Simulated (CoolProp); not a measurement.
A single-stage vapour-compression cycle with the fluid: evaporating at 314.15 K (dew point), condensing at 357.15 K (bubble point), superheat 0 K, subcooling 2 K, compressor efficiency 0.85, no pressure losses. The same conditions are run with several fluids, on thermodynamics alone (safety and materials aside).

The numbers come from the reference Helmholtz-energy equation of state of each fluid (R236FA: Pan 2012; R124: de Vries 1995; chlorine: Thol 2021; acetone: Lemmon 2006; R134a: Tillner-Roth 1994; n-perfluoropentane: Gao 2022) in CoolProp.

```tsv
fluid	cooling COP	pressure ratio	discharge temperature (K)	refrigerating effect (kJ/kg)	volumetric capacity (kJ/m³)
R236FA	4.37	3.04	357.2	80.5	2430
R124	4.47	2.81	357.3	85.3	3200
chlorine	5.04	2.49	404.4	190	7030
acetone	5.56	4.11	373.5	425	578
R134a	4.07	2.74	364.9	94.0	4840
n-perfluoropentane	3.84	3.45	357.1	40.9	745
```

The compression ends wet for: R236FA; n-perfluoropentane.
